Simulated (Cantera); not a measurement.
# Fluorocarbon and chlorocarbon gases: CCl₄ + CH₄ + H₂

A closed system holds: 1 mol CCl₄, 0.015 mol CH₄, a varied amount of H₂, equilibrated at 1950 K and 75.0 Torr.

Method: chemical equilibrium by Gibbs-energy minimisation in Cantera with the NASA 1993 tables (ideal gas, pure condensed phases). Candidate condensed phases: C, C₆H₆, C₇H₈, C₈H₁₈; 91 gas species. Rates play no part.

| n(H₂) (mol) | x HCl | x Cl | x H₂ | x Cl₂ | n C(graphite) |
|---|---|---|---|---|---|
| 0.38 | 0.229 | 0.655 | 9.03e-7 | 0.116 | 1.01 |
| 0.49 | 0.286 | 0.612 | 1.62e-6 | 0.102 | 1.01 |
| 0.62 | 0.353 | 0.561 | 2.92e-6 | 0.0857 | 1.01 |
| 0.78 | 0.432 | 0.500 | 5.53e-6 | 0.0679 | 1.01 |
| 0.99 | 0.534 | 0.418 | 1.20e-5 | 0.0475 | 1.01 |
| 1.3 | 0.681 | 0.296 | 3.92e-5 | 0.0237 | 1.01 |
| 1.6 | 0.821 | 0.171 | 0.000170 | 0.00794 | 1.01 |
| 2 | 0.962 | 0.0199 | 0.0172 | 0.000108 | 1.01 |
| 2.6 | 0.854 | 0.00625 | 0.138 | 1.06e-5 | 1.01 |
| 3.3 | 0.744 | 0.00405 | 0.250 | 4.45e-6 | 1.01 |
| 4.1 | 0.648 | 0.00299 | 0.347 | 2.43e-6 | 1.01 |
x: gas mole fraction; n: condensed amount in mol.

From 0.38 mol H₂ to 4.1 mol H₂ the condensed part is C(graphite). The main C-bearing gas is C₂Cl₂ at 0.38 mol H₂ and C₂H₂ (acetylene) at 4.1 mol H₂.
